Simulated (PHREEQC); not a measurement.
**Geothermal or formation water: an equilibrium model**

A made-up water analysis in mmol/kgw, 65 °C, pH 6.87, pe 1.3:

```csv
constituent,mmol/kgw
Na,83.7
K,8.46
Ca,0.535
Mg,8.15
Cl,61.7
S(6),22.6
Alkalinity (meq/kgw),0.98
Si,0.0257
Ba,0.02
```

Cl is adjusted to close the charge balance.
Valence states are taken as typed.

Computed with PHREEQC (ion-association model, wateq4f.dat).

This is a speciation only: nothing precipitates in the calculation.

**Question.** Estimate the ionic strength.

**Answer.** ionic strength 0.118 mol/kgw.

**Question.** In which forms is Mg present?

**Answer.** MgSO4 51 %, Mg+2 49 % of the Mg.

The solution is supersaturated, for example in Barite, so a real one may precipitate; this is no full list. Complexes and solids missing from the database can't appear. Constants without temperature data keep their 25 °C values here.
